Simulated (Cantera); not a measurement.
A Cantera script and what it prints.

```python
import numpy as np
import cantera as ct

gas_names = """
    C CN CO CO2 C2 CCN CNC C2N2 C2O C3 C3O2 C4 C4N2 C5 N NCO NO NO2 NO3 N2 N2O O O2 O3 Si SiC SiC2 SiN
    SiO SiO2 Si2 Si2C Si2N Si3
""".split()
cond_names = """
    C(gr) Si(cr) Si(L) SiC(b) SiO2(Lqz) SiO2(hqz) SiO2(L) Si2N2O(s) Si3N4(a)
""".split()


def load(file, names, dense=False):
    # The tables refer to 1 bar. Condensed volumes are neglected.
    table = {s.name: s for s in ct.Species.list_from_file(file)}
    out = []
    for n in names:
        d = dict(table[n].input_data)
        d["thermo"] = dict(d["thermo"], **{"reference-pressure": 1e5})
        if dense:
            d["equation-of-state"] = {"model": "constant-volume", "density": "1e6 g/cm^3"}
        out.append(ct.Species.from_dict(d))
    return out


gas = ct.Solution(thermo="ideal-gas", species=load("nasa_gas.yaml", gas_names))
cond = {s.name: ct.Solution(thermo="fixed-stoichiometry", species=[s], name=s.name)
        for s in load("nasa_condensed.yaml", cond_names, dense=True)}
atoms = {
    'SiC': {'Si': 1, 'C': 1},
    'CO2': {'C': 1, 'O': 2},
    'N2': {'N': 2},
}
top_T = {'C(gr)': 4500, 'SiC(b)': 3050, 'Si2N2O(s)': 2100, 'Si3N4(a)': 2400}  # K; cautious upper limits of use, not melting points


def equilibrate(T, P, feed):
    n = {}
    for name, mol in feed.items():
        for a, k in atoms[name].items():
            n[a] = n.get(a, 0.0) + k * mol
    gas.TPX = T, P, n
    mass = sum(n.values()) * gas.mean_molecular_weight
    gas.equilibrate("TP")
    valid = [c for c in cond.values() if c.min_temp <= T <= top_T.get(c.name, c.max_temp)]
    mix = ct.Mixture([(gas, mass / gas.mean_molecular_weight)] + [(c, 0.0) for c in valid])
    mix.T, mix.P = T, P
    mix.equilibrate("TP", solver="vcs", rtol=1e-11, max_steps=5000)
    return mix


results = []
P = 2700  # Pa
for T in [900, 1000, 1100, 1200, 1300, 1400, 1500, 1600, 1700, 1800, 1900, 2000, 2100, 2200]:
    for m in [0.042, 0.06, 0.085, 0.12, 0.17, 0.24, 0.35, 0.49, 0.7, 0.99, 1.4, 2, 2.8]:
        feed = {'SiC': 1, 'CO2': m, 'N2': 520}  # mol
        mix = equilibrate(T, P, feed)
        results.append((T, P, feed, dict(zip(mix.species_names, mix.species_moles))))

for T, P, feed, n in results:
    print(f"{T:7g} {feed['CO2']:10.4g}  " + (" + ".join(c for c in cond_names if n.get(c, 0) > 1e-12) or "gas only"))
```

Result:

```
    900      0.042  C(gr) + Si2N2O(s) + Si3N4(a)
    900       0.06  C(gr) + Si2N2O(s) + Si3N4(a)
    900      0.085  C(gr) + Si2N2O(s) + Si3N4(a)
    900       0.12  C(gr) + Si2N2O(s) + Si3N4(a)
    900       0.17  C(gr) + Si2N2O(s) + Si3N4(a)
    900       0.24  C(gr) + Si2N2O(s) + Si3N4(a)
    900       0.35  C(gr) + Si2N2O(s)
    900       0.49  C(gr) + SiO2(hqz) + Si2N2O(s)
    900        0.7  C(gr) + SiO2(hqz) + Si2N2O(s)
    900       0.99  C(gr) + SiO2(hqz) + Si2N2O(s)
    900        1.4  C(gr) + SiO2(hqz)
    900          2  C(gr) + SiO2(hqz)
    900        2.8  C(gr) + SiO2(hqz)
   1000      0.042  C(gr) + Si2N2O(s) + Si3N4(a)
   1000       0.06  C(gr) + Si2N2O(s) + Si3N4(a)
   1000      0.085  C(gr) + Si2N2O(s) + Si3N4(a)
   1000       0.12  C(gr) + Si2N2O(s) + Si3N4(a)
   1000       0.17  C(gr) + Si2N2O(s) + Si3N4(a)
   1000       0.24  C(gr) + Si2N2O(s) + Si3N4(a)
   1000       0.35  C(gr) + Si2N2O(s)
   1000       0.49  C(gr) + Si2N2O(s)
   1000        0.7  C(gr) + Si2N2O(s)
   1000       0.99  C(gr) + Si2N2O(s)
   1000        1.4  C(gr) + SiO2(hqz) + Si2N2O(s)
   1000          2  C(gr) + SiO2(hqz) + Si2N2O(s)
   1000        2.8  C(gr) + SiO2(hqz)
   1100      0.042  C(gr) + Si2N2O(s) + Si3N4(a)
   1100       0.06  C(gr) + Si2N2O(s) + Si3N4(a)
   1100      0.085  C(gr) + Si2N2O(s) + Si3N4(a)
   1100       0.12  C(gr) + Si2N2O(s) + Si3N4(a)
   1100       0.17  C(gr) + Si2N2O(s) + Si3N4(a)
   1100       0.24  C(gr) + Si2N2O(s) + Si3N4(a)
   1100       0.35  C(gr) + Si2N2O(s)
   1100       0.49  C(gr) + Si2N2O(s)
   1100        0.7  C(gr) + Si2N2O(s)
   1100       0.99  C(gr) + Si2N2O(s)
   1100        1.4  C(gr) + Si2N2O(s)
   1100          2  SiO2(hqz) + Si2N2O(s)
   1100        2.8  SiO2(hqz) + Si2N2O(s)
   1200      0.042  C(gr) + Si2N2O(s) + Si3N4(a)
   1200       0.06  C(gr) + Si2N2O(s) + Si3N4(a)
   1200      0.085  C(gr) + Si2N2O(s) + Si3N4(a)
   1200       0.12  C(gr) + Si2N2O(s) + Si3N4(a)
   1200       0.17  C(gr) + Si2N2O(s) + Si3N4(a)
   1200       0.24  C(gr) + Si2N2O(s) + Si3N4(a)
   1200       0.35  C(gr) + Si2N2O(s)
   1200       0.49  C(gr) + Si2N2O(s)
   1200        0.7  C(gr) + Si2N2O(s)
   1200       0.99  C(gr) + Si2N2O(s)
   1200        1.4  C(gr) + Si2N2O(s)
   1200          2  SiO2(hqz) + Si2N2O(s)
   1200        2.8  SiO2(hqz) + Si2N2O(s)
   1300      0.042  C(gr) + Si2N2O(s) + Si3N4(a)
   1300       0.06  C(gr) + Si2N2O(s) + Si3N4(a)
   1300      0.085  C(gr) + Si2N2O(s) + Si3N4(a)
   1300       0.12  C(gr) + Si2N2O(s) + Si3N4(a)
   1300       0.17  C(gr) + Si2N2O(s) + Si3N4(a)
   1300       0.24  C(gr) + Si2N2O(s) + Si3N4(a)
   1300       0.35  C(gr) + Si2N2O(s)
   1300       0.49  C(gr) + Si2N2O(s)
   1300        0.7  C(gr) + Si2N2O(s)
   1300       0.99  C(gr) + Si2N2O(s)
   1300        1.4  C(gr) + Si2N2O(s)
   1300          2  SiO2(hqz) + Si2N2O(s)
   1300        2.8  SiO2(hqz) + Si2N2O(s)
   1400      0.042  C(gr) + Si2N2O(s) + Si3N4(a)
   1400       0.06  C(gr) + Si2N2O(s) + Si3N4(a)
   1400      0.085  C(gr) + Si2N2O(s) + Si3N4(a)
   1400       0.12  C(gr) + Si2N2O(s) + Si3N4(a)
   1400       0.17  C(gr) + Si2N2O(s) + Si3N4(a)
   1400       0.24  C(gr) + Si2N2O(s) + Si3N4(a)
   1400       0.35  C(gr) + Si2N2O(s)
   1400       0.49  C(gr) + Si2N2O(s)
   1400        0.7  C(gr) + Si2N2O(s)
   1400       0.99  C(gr) + Si2N2O(s)
   1400        1.4  C(gr) + Si2N2O(s)
   1400          2  SiO2(hqz) + Si2N2O(s)
   1400        2.8  SiO2(hqz) + Si2N2O(s)
   1500      0.042  SiC(b) + Si3N4(a)
   1500       0.06  SiC(b) + Si3N4(a)
   1500      0.085  SiC(b) + Si3N4(a)
   1500       0.12  SiC(b) + Si3N4(a)
   1500       0.17  SiC(b) + Si2N2O(s)
   1500       0.24  SiC(b) + Si2N2O(s)
   1500       0.35  SiC(b) + Si2N2O(s)
   1500       0.49  SiC(b) + Si2N2O(s)
   1500        0.7  SiC(b) + Si2N2O(s)
   1500       0.99  SiC(b) + Si2N2O(s)
   1500        1.4  C(gr) + Si2N2O(s)
   1500          2  SiO2(hqz) + Si2N2O(s)
   1500        2.8  SiO2(hqz) + Si2N2O(s)
   1600      0.042  SiC(b) + Si3N4(a)
   1600       0.06  SiC(b) + Si3N4(a)
   1600      0.085  SiC(b) + Si3N4(a)
   1600       0.12  SiC(b) + Si3N4(a)
   1600       0.17  SiC(b) + Si3N4(a)
   1600       0.24  SiC(b) + Si3N4(a)
   1600       0.35  SiC(b) + Si2N2O(s)
   1600       0.49  SiC(b) + Si2N2O(s)
   1600        0.7  SiC(b) + Si2N2O(s)
   1600       0.99  SiC(b) + Si2N2O(s)
   1600        1.4  SiC(b) + Si2N2O(s)
   1600          2  Si2N2O(s)
   1600        2.8  SiO2(hqz)
   1700      0.042  SiC(b)
   1700       0.06  SiC(b)
   1700      0.085  SiC(b)
   1700       0.12  SiC(b)
   1700       0.17  SiC(b)
   1700       0.24  SiC(b)
   1700       0.35  SiC(b)
   1700       0.49  SiC(b)
   1700        0.7  SiC(b)
   1700       0.99  SiC(b)
   1700        1.4  SiC(b) + Si2N2O(s)
   1700          2  gas only
   1700        2.8  SiO2(L)
   1800      0.042  SiC(b)
   1800       0.06  SiC(b)
   1800      0.085  SiC(b)
   1800       0.12  SiC(b)
   1800       0.17  SiC(b)
   1800       0.24  SiC(b)
   1800       0.35  SiC(b)
   1800       0.49  SiC(b)
   1800        0.7  SiC(b)
   1800       0.99  SiC(b)
   1800        1.4  SiC(b)
   1800          2  gas only
   1800        2.8  SiO2(L)
   1900      0.042  SiC(b)
   1900       0.06  SiC(b)
   1900      0.085  SiC(b)
   1900       0.12  SiC(b)
   1900       0.17  SiC(b)
   1900       0.24  SiC(b)
   1900       0.35  SiC(b)
   1900       0.49  SiC(b)
   1900        0.7  SiC(b)
   1900       0.99  SiC(b)
   1900        1.4  SiC(b)
   1900          2  gas only
   1900        2.8  SiO2(L)
   2000      0.042  C(gr) + SiC(b)
   2000       0.06  SiC(b)
   2000      0.085  SiC(b)
   2000       0.12  SiC(b)
   2000       0.17  SiC(b)
   2000       0.24  SiC(b)
   2000       0.35  SiC(b)
   2000       0.49  SiC(b)
   2000        0.7  SiC(b)
   2000       0.99  SiC(b)
   2000        1.4  SiC(b)
   2000          2  gas only
   2000        2.8  gas only
   2100      0.042  C(gr) + SiC(b)
   2100       0.06  C(gr) + SiC(b)
   2100      0.085  C(gr) + SiC(b)
   2100       0.12  C(gr) + SiC(b)
   2100       0.17  C(gr) + SiC(b)
   2100       0.24  SiC(b)
   2100       0.35  SiC(b)
   2100       0.49  SiC(b)
   2100        0.7  SiC(b)
   2100       0.99  SiC(b)
   2100        1.4  gas only
   2100          2  gas only
   2100        2.8  gas only
   2200      0.042  C(gr) + SiC(b)
   2200       0.06  C(gr) + SiC(b)
   2200      0.085  C(gr) + SiC(b)
   2200       0.12  C(gr) + SiC(b)
   2200       0.17  C(gr) + SiC(b)
   2200       0.24  C(gr) + SiC(b)
   2200       0.35  C(gr) + SiC(b)
   2200       0.49  C(gr) + SiC(b)
   2200        0.7  C(gr) + SiC(b)
   2200       0.99  gas only
   2200        1.4  gas only
   2200          2  gas only
   2200        2.8  gas only
```

Method: chemical equilibrium by Gibbs-energy minimisation in Cantera with the NASA 1993 tables (ideal gas, pure condensed phases). N2 is the only nitrogen source here; it is nearly inert below about 1500 K, so the nitride shown seldom forms there in practice. Mutual solubility and eutectic melting of coexisting phases are not modelled. The tables hold silica as quartz up to 1696 K and as liquid above; real silica turns to tridymite and cristobalite and melts near 1996 K.
